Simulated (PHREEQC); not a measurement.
Predominance of Ag at 25 °C: total Ag 9e-07 mol/kgw, S(6) 0.0024, in an inert sodium salt; pH is set by adding NaOH or an inert acid, and the ionic strength runs from 0.11 to 0.25 mol/kgw over the map. No CO2 enters from the air. The second axis is pe, inside the stability field of water, with full redox equilibrium. Only these solids could form: Ag2O, Ag2SO4, Acanthite, AgMetal.  Each point names the form that holds most of the Ag.

Computed with PHREEQC (ion-association model, wateq4f.dat).

Problem. At pe = 3, how does the predominant form change with pH (grid from 1 to 13, step 1)?

Solution. Acanthite (solid) at pH 1 to 2; AgMetal (solid) at pH 3 to 13.

Phases and species missing from the database can't appear, and slow reactions may keep a real system off this map.
